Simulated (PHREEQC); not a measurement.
Part of a PHREEQC output (ion-association model, phreeqc.dat) (species under 1e-09 mol/kgw left out):

```
Initial solution 1.

-----------------------------Solution composition------------------------------

	Elements           Molality       Moles

	Cl                1.961e-01   1.961e-01
	Fe(2)             4.500e-03   4.500e-03
	Na                7.100e-05   7.100e-05
	S(6)              4.500e-03   4.500e-03
	Zn                9.800e-02   9.800e-02

----------------------------Description of solution----------------------------

                                       pH  =   5.024      Charge balance
                                       pe  =   4.000
    Specific Conductance (µS/cm,  25°C)  = 16293
                        Density (g/cm³)  =   1.00975
                               Volume (L)  =   1.00425
                        Activity of water  =   0.995
                 Ionic strength (mol/kgw)  =   2.761e-01
                       Mass of water (kg)  =   1.000e+00
                 Total alkalinity (eq/kg)  =  -9.406e-17
                       Temperature (°C)  =  25.00
                  Electrical balance (eq)  =  -5.972e-15
 Percent error, 100*(Cat-|An|)/(Cat+|An|)  =  -0.00
                               Iterations  =   7
                                  Total H  = 1.110125e+02
                                  Total O  = 5.552423e+01

----------------------------Distribution of species----------------------------

                                               Log       Log       Log    mole V
   Species          Molality    Activity  Molality  Activity     Gamma  cm³/mol

   H+              1.206e-05   9.469e-06    -4.919    -5.024    -0.105      0.00
   OH-             1.563e-09   1.064e-09    -8.806    -8.973    -0.167     -3.34
   H2O             5.551e+01   9.951e-01     1.744    -0.002     0.000     18.07
Cl            1.961e-01
   Cl-             1.823e-01   1.261e-01    -0.739    -0.899    -0.160     18.53
   ZnCl+           1.086e-02   7.535e-03    -1.964    -2.123    -0.159    -14.61
   ZnCl2           9.338e-04   9.951e-04    -3.030    -3.002     0.028    102.03
   FeCl+           2.893e-04   2.128e-04    -3.539    -3.672    -0.133     (0)
   ZnCl3-          2.028e-04   1.408e-04    -3.693    -3.851    -0.159     15.31
   ZnCl4-2         3.347e-05   8.899e-06    -4.475    -5.051    -0.575    147.92
   ZnOHCl          9.143e-06   9.743e-06    -5.039    -5.011     0.028     (0)
Fe(2)         4.500e-03
   Fe+2            4.110e-03   1.222e-03    -2.386    -2.913    -0.527    -21.13
   FeCl+           2.893e-04   2.128e-04    -3.539    -3.672    -0.133     (0)
   FeSO4           1.010e-04   1.076e-04    -3.996    -3.968     0.028     18.97
   FeOH+           5.658e-08   4.063e-08    -7.247    -7.391    -0.144     (0)
   FeHSO4+         9.106e-09   6.697e-09    -8.041    -8.174    -0.133     (0)
Na            7.100e-05
   Na+             7.082e-05   5.195e-05    -4.150    -4.284    -0.135     -0.84
   NaSO4-          1.774e-07   1.289e-07    -6.751    -6.890    -0.139     18.31
S(6)          4.500e-03
   ZnSO4           2.417e-03   2.576e-03    -2.617    -2.589     0.028     21.71
   SO4-2           1.910e-03   4.950e-04    -2.719    -3.305    -0.586     16.38
   FeSO4           1.010e-04   1.076e-04    -3.996    -3.968     0.028     18.97
   Zn(SO4)2-2      3.542e-05   1.036e-05    -4.451    -4.984    -0.534     -9.22
   HSO4-           6.196e-07   4.557e-07    -6.208    -6.341    -0.133     40.72
   NaSO4-          1.774e-07   1.289e-07    -6.751    -6.890    -0.139     18.31
   FeHSO4+         9.106e-09   6.697e-09    -8.041    -8.174    -0.133     (0)
Zn            9.800e-02
   Zn+2            8.351e-02   2.220e-02    -1.078    -1.654    -0.575    -24.39
   ZnCl+           1.086e-02   7.535e-03    -1.964    -2.123    -0.159    -14.61
   ZnSO4           2.417e-03   2.576e-03    -2.617    -2.589     0.028     21.71
   ZnCl2           9.338e-04   9.951e-04    -3.030    -3.002     0.028    102.03
   ZnCl3-          2.028e-04   1.408e-04    -3.693    -3.851    -0.159     15.31
   Zn(SO4)2-2      3.542e-05   1.036e-05    -4.451    -4.984    -0.534     -9.22
   ZnCl4-2         3.347e-05   8.899e-06    -4.475    -5.051    -0.575    147.92
   ZnOHCl          9.143e-06   9.743e-06    -5.039    -5.011     0.028     (0)
   ZnOH+           3.478e-06   2.558e-06    -5.459    -5.592    -0.133     (0)
   Zn(OH)2         2.897e-09   3.087e-09    -8.538    -8.510     0.028     (0)

------------------------------Saturation indices-------------------------------

  Phase               SI** log IAP   log K(298 K,   1 atm)

  H2(g)           -18.10    -21.20   -3.10  H2
  H2O(g)           -1.50     -0.00    1.50  H2O
  Halite           -6.75     -5.18    1.57  NaCl
  Melanterite      -4.02     -6.23   -2.21  FeSO4:7H2O
  O2(g)           -47.10    -49.99   -2.89  O2
  Zn(OH)2(e)       -3.11      8.39   11.50  Zn(OH)2

**For a gas, SI = log10(fugacity). Fugacity = pressure * phi / 1 atm.
  For ideal gases, phi = 1.
```

### Question
What share of the Zn does its main species hold, and what mean charge does dissolved Zn carry?

### Answer
Zn+2 holds 85 % of the Zn; over all its species the charge per Zn is 1.81.

No solid was allowed to form. Rows of some solids may be left out of the saturation table. The pe isn't typed and stays at its default of 4, so the indices of metals, sulfur and redox gases mean little. The printed conductance leaves out ions that have no diffusion coefficient in the database.
